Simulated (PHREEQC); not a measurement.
PHREEQC input (Pitzer model, pitzer.dat):

```
SOLUTION 1
  temp 25
  units mmol/kgw
  pH 7 charge
  K 42
  C(4) 25.5
  Na 3
END
```

Output:

```
Initial solution 1.

-----------------------------Solution composition------------------------------

	Elements           Molality       Moles

	C(4)              2.550e-02   2.550e-02
	K                 4.200e-02   4.200e-02
	Na                3.000e-03   3.000e-03

----------------------------Description of solution----------------------------

                                       pH  =  10.536      Charge balance
                                       pe  =   4.000
    Specific Conductance (µS/cm,  25°C)  = 5113
                        Density (g/cm³)  =   0.99980
                               Volume (L)  =   1.00345
                        Activity of water  =   0.999
                 Ionic strength (mol/kgw)  =   6.407e-02
                       Mass of water (kg)  =   1.000e+00
                 Total alkalinity (eq/kg)  =   4.500e-02
                       Total CO2 (mol/kg)  =   2.550e-02
                       Temperature (°C)  =  25.00
                  Electrical balance (eq)  =   1.063e-14
 Percent error, 100*(Cat-|An|)/(Cat+|An|)  =   0.00
                               Iterations  =  13
                         Gamma iterations  =   3
                      Osmotic coefficient  =   0.88745
                         Density of water  =   0.99704
                                  Total H  = 1.110193e+02
                                  Total O  = 5.558314e+01

----------------------------Distribution of species----------------------------

                                                    MacInnes  MacInnes
                                MacInnes       Log       Log       Log    mole V
   Species          Molality    Activity  Molality  Activity     Gamma  cm³/mol

   OH-             4.276e-04   3.476e-04    -3.369    -3.459    -0.090     -3.83
   H+              3.842e-11   2.909e-11   -10.415   -10.536    -0.121      0.00
   H2O             5.551e+01   9.989e-01     1.744    -0.000     0.000     18.07
C(4)          2.550e-02
   CO3-2           1.907e-02   8.132e-03    -1.720    -2.090    -0.370     -2.88
   HCO3-           6.427e-03   5.166e-03    -2.192    -2.287    -0.095     25.06
   CO2             3.287e-07   3.303e-07    -6.483    -6.481     0.002     34.43
K             4.200e-02
   K+              4.200e-02   3.334e-02    -1.377    -1.477    -0.100      9.19
Na            3.000e-03
   Na+             3.000e-03   2.403e-03    -2.523    -2.619    -0.096     -1.17

------------------------------Saturation indices-------------------------------

  Phase               SI** log IAP   log K(298 K,   1 atm)

  CO2(g)           -5.01     -6.48   -1.47  CO2
  H2O(g)           -1.50     -0.00    1.50  H2O
  Kalicinite       -4.16    -14.10   -9.94  KHCO3
  Nahcolite        -4.50    -15.25  -10.74  NaHCO3
  Natron           -6.51     -7.33   -0.82  Na2CO3:10H2O
  Trona           -11.19    -22.57  -11.38  Na3H(CO3)2:2H2O

**For a gas, SI = log10(fugacity). Fugacity = pressure * phi / 1 atm.
  For ideal gases, phi = 1.
```

No solid was allowed to form. Complexes and solids missing from the database can't appear. Rows of some solids may be left out of the saturation table. The pe isn't typed and stays at its default of 4, so the indices of metals, sulfur and redox gases mean little.
